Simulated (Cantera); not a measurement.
Charge: 1 mol Ti, 3.7 mol N2, 23 mol H2, held at 44.3 Torr.

These are equilibrium values from Cantera (NASA tables, ideal gas, pure condensed phases), not measurements of a reactor. Candidate condensed phases: Ti, TiN; 10 gas species. TiN: taken at fixed stoichiometry. Kinetics and transport are ignored. All values below are at 2025 K.

Base state: H2 0.871, N2 0.122, H 0.00739 (mole fractions); condensed: TiN(s).

### Question
What changes in the equilibrium state with this change: pressure from 44.3 Torr to 1.00 Torr?

### Answer
```tsv
species	before	after
H2	0.871	0.833
N2	0.122	0.119
H	0.00739	0.0481
Ti	4.57e-7	0.000136
TiN(s), mol	1.000	0.996
```
